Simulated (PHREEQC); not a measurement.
PHREEQC input (ion-association model, wateq4f.dat):

```
SOLUTION 1
  temp 53
  units mol/kgw
  pH 7 charge
  C(4) 0.07104
  K 0.142
  N(5) 0.000255
  Al 8.5e-05
  F 0.0027
END
```

Output:

```
Initial solution 1.

-----------------------------Solution composition------------------------------

	Elements           Molality       Moles

	Al                8.500e-05   8.500e-05
	C(4)              7.104e-02   7.104e-02
	F                 2.700e-03   2.700e-03
	K                 1.420e-01   1.420e-01
	N(5)              2.550e-04   2.550e-04

----------------------------Description of solution----------------------------

                                       pH  =  10.687      Charge balance
                                       pe  =   4.000
                        Activity of water  =   0.996
                 Ionic strength (mol/kgw)  =   2.055e-01
                       Mass of water (kg)  =   1.000e+00
                 Total alkalinity (eq/kg)  =   1.393e-01
                       Total CO2 (mol/kg)  =   7.104e-02
                       Temperature (°C)  =  53.00
                  Electrical balance (eq)  =  -2.822e-15
 Percent error, 100*(Cat-|An|)/(Cat+|An|)  =  -0.00
                               Iterations  =  12
                                  Total H  = 1.110247e+02
                                  Total O  = 5.572485e+01

----------------------------Distribution of species----------------------------

                                               Log       Log       Log    mole V
   Species          Molality    Activity  Molality  Activity     Gamma  cm³/mol

   OH-             4.413e-03   3.056e-03    -2.355    -2.515    -0.160     (0)
   H+              2.611e-11   2.058e-11   -10.583   -10.687    -0.103      0.00
   H2O             5.551e+01   9.963e-01     1.744    -0.002     0.000     18.26
Al            8.500e-05
   Al(OH)4-        8.500e-05   6.085e-05    -4.071    -4.216    -0.145     (0)
   Al(OH)3         3.567e-10   3.740e-10    -9.448    -9.427     0.021     (0)
   Al(OH)2+        1.305e-14   9.578e-15   -13.884   -14.019    -0.134     (0)
   AlF4-           6.984e-19   5.000e-19   -18.156   -18.301    -0.145     (0)
   AlF3            6.369e-19   6.677e-19   -18.196   -18.175     0.021     (0)
   AlF2+           3.765e-20   2.763e-20   -19.424   -19.559    -0.134     (0)
   AlOH+2          1.096e-20   3.181e-21   -19.960   -20.497    -0.537     (0)
   AlF+2           8.889e-23   2.580e-23   -22.051   -22.588    -0.537     (0)
   Al+3            1.007e-26   1.183e-27   -25.997   -26.927    -0.930     (0)
C(4)          7.104e-02
   CO3-2           6.351e-02   1.843e-02    -1.197    -1.734    -0.537     (0)
   HCO3-           7.532e-03   5.529e-03    -2.123    -2.257    -0.134     (0)
   CO2             2.102e-07   2.204e-07    -6.677    -6.657     0.021     (0)
F             2.700e-03
   F-              2.700e-03   1.870e-03    -2.569    -2.728    -0.160     (0)
   HF              9.360e-11   9.814e-11   -10.029   -10.008     0.021     (0)
   HF2-            1.156e-12   8.007e-13   -11.937   -12.097    -0.160     (0)
   AlF4-           6.984e-19   5.000e-19   -18.156   -18.301    -0.145     (0)
   AlF3            6.369e-19   6.677e-19   -18.196   -18.175     0.021     (0)
   AlF2+           3.765e-20   2.763e-20   -19.424   -19.559    -0.134     (0)
   H2F2            8.280e-21   8.681e-21   -20.082   -20.061     0.021     (0)
   AlF+2           8.889e-23   2.580e-23   -22.051   -22.588    -0.537     (0)
H(0)          4.432e-33
   H2              2.216e-33   2.324e-33   -32.654   -32.634     0.021     (0)
K             1.420e-01
   K+              1.420e-01   9.905e-02    -0.848    -1.004    -0.156     (0)
N(5)          2.550e-04
   NO3-            2.550e-04   1.733e-04    -3.593    -3.761    -0.168     (0)
O(0)          2.663e-19
   O2              1.332e-19   1.396e-19   -18.876   -18.855     0.021     (0)

------------------------------Saturation indices-------------------------------

  Phase               SI** log IAP   log K(326 K,   1 atm)

  Al(OH)3(a)       -4.00      5.13    9.13  Al(OH)3
  Boehmite         -1.68      5.13    6.81  AlOOH
  CO2(g)           -4.92     -6.66   -1.73  CO2
  Diaspore         -0.20      5.13    5.33  AlOOH
  Gibbsite         -1.55      5.13    6.68  Al(OH)3
  H2(g)           -29.37    -32.63   -3.26  H2
  H2O(g)           -0.85     -0.00    0.85  H2O
  O2(g)           -15.81    -18.86   -3.04  O2

**For a gas, SI = log10(fugacity). Fugacity = pressure * phi / 1 atm.
  For ideal gases, phi = 1.
```

Precipitation was switched off in this run. At this temperature some constants are extrapolated from 25 °C, and those without enthalpy data are left unchanged. Fluoro complexes past AlF4- and FeF3 are missing from the database. Rows of some solids may be left out of the saturation table. The pe isn't typed and stays at its default of 4, so the indices of metals, sulfur and redox gases mean little. Solids whose constants lack an enthalpy keep their 25 °C log K in the table.
